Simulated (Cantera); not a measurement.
Input (Python, Cantera):

```python
import numpy as np
import cantera as ct

gas = ct.Solution("gri30.yaml")
gas.TPX = 650, 54000, {'CH4': 1, 'O2': 1.67, 'N2': 6.27}
flame = ct.FreeFlame(gas, width=0.062)
flame.set_refine_criteria(ratio=3, slope=0.08, curve=0.16)
flame.transport_model = "mixture-averaged"
flame.solve(loglevel=0, auto=True)
z, T = flame.grid, flame.T
thick = (T[-1] - T[0]) / np.gradient(T, z).max()
show = ['CH4', 'O2', 'H2', 'H2O2', 'CH2CO', 'CO']
print(f"laminar burning velocity  {flame.velocity[0] * 100:.3f} cm/s")
print(f"burnt temperature         {T[-1]:.1f} K")
print(f"thermal thickness         {thick * 1e3:.4f} mm")
print(f"grid points               {len(z)}")
z0 = z[flame.heat_release_rate.argmax()]
print(f"{'z/mm':>9s}{'T/K':>9s}{'u/(m/s)':>9s}" + "".join(f"{s:>11s}" for s in show))
rows = []
for k in (-3, -2, -1.5, -1, -0.5, -0.25, 0, 0.25, 0.5, 1, 2, 4, 8):
    zz = z0 + k * thick
    rows.append([k * thick, np.interp(zz, z, T), np.interp(zz, z, flame.velocity),
                 *(np.interp(zz, z, flame.X[gas.species_index(s)]) for s in show)])
    print(f"{rows[-1][0] * 1e3:9.3f}{rows[-1][1]:9.1f}{rows[-1][2]:9.3f}" + "".join(f"{x:11.3e}" for x in rows[-1][3:]))
```

Output:

```
laminar burning velocity  163.816 cm/s
burnt temperature         2354.3 K
thermal thickness         0.5450 mm
grid points               157
     z/mm      T/K  u/(m/s)        CH4         O2         H2       H2O2      CH2CO         CO
   -1.635    650.2    1.641  1.117e-01  1.865e-01  1.586e-03  7.222e-09  5.176e-10  2.869e-06
   -1.090    651.7    1.650  1.112e-01  1.859e-01  4.625e-03  8.352e-08  1.005e-08  3.406e-05
   -0.818    659.3    1.676  1.101e-01  1.847e-01  8.685e-03  4.524e-07  1.012e-07  2.081e-04
   -0.545    716.9    1.838  1.049e-01  1.797e-01  1.695e-02  2.249e-06  1.878e-06  1.825e-03
   -0.273   1104.7    2.892  7.475e-02  1.466e-01  3.159e-02  5.905e-06  5.283e-05  1.762e-02
   -0.136   1506.5    4.003  4.078e-02  1.037e-01  3.914e-02  4.209e-06  1.696e-04  4.011e-02
    0.000   1874.1    5.039  1.086e-02  5.523e-02  4.123e-02  1.386e-06  1.751e-04  6.406e-02
    0.136   2043.7    5.511  1.208e-03  2.548e-02  3.632e-02  2.753e-07  4.108e-05  7.036e-02
    0.273   2086.1    5.615  7.502e-05  1.367e-02  3.219e-02  1.105e-07  3.335e-06  6.498e-02
    0.545   2110.4    5.655  2.233e-07  8.108e-03  3.106e-02  9.357e-08  1.107e-08  5.633e-02
    1.090   2137.2    5.707  2.908e-11  6.599e-03  3.147e-02  8.253e-08  2.137e-12  5.204e-02
    2.180   2173.6    5.789  3.725e-15  5.586e-03  3.089e-02  7.053e-08  2.268e-16  5.107e-02
    4.360   2222.1    5.898  2.016e-15  4.302e-03  2.974e-02  5.679e-08  9.422e-18  5.042e-02
```

Computed with Cantera and GRI-Mech 3.0 (53 species, 325 reactions). Burning velocities carry a grid error of a few per cent, more on coarse grids.
